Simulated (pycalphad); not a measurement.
All values are pycalphad results on the COST 507 light-alloy database (1999) (1 atm), not direct measurements. These are 1990s assessments: newer ones move some temperatures and phases.

Which phases does Cu-80 at.% Mg hold at 663 K, with what compositions and amounts?

CUMG2 with 66.7 at.% Mg and HCP_A3 with 99.99 at.% Mg. The lever rule gives (80 − 66.7)/(100.0 − 66.7) = 0.40 of HCP_A3 and 0.60 of CUMG2.

Which phases does Cu-37 at.% Mg hold at 996 K, with what compositions and amounts?

LAVES_C15 with 34.3 at.% Mg and LIQUID with 46.9 at.% Mg. The lever rule gives (37 − 34.3)/(46.9 − 34.3) = 0.22 of LIQUID and 0.78 of LAVES_C15.

Which phases does Cu-30 at.% Mg hold at 663 K, with what compositions and amounts?

FCC_A1 with 3.1 at.% Mg and LAVES_C15 with 32.7 at.% Mg. The lever rule gives (30 − 3.1)/(32.7 − 3.1) = 0.91 of LAVES_C15 and 0.09 of FCC_A1.

Which phases does Cu-10 at.% Mg hold at 1121 K, with what compositions and amounts?

FCC_A1 with 3.3 at.% Mg and LIQUID with 14.8 at.% Mg. The lever rule gives (10 − 3.3)/(14.8 − 3.3) = 0.58 of LIQUID and 0.42 of FCC_A1.

Database names, with the compositions (at.%) that they take in these runs: LAVES_C15: Cu 64-69 Mg 31-36; CUMG2: Mg 67 Cu 33. FCC_A1 is fcc; HCP_A3 is hcp.
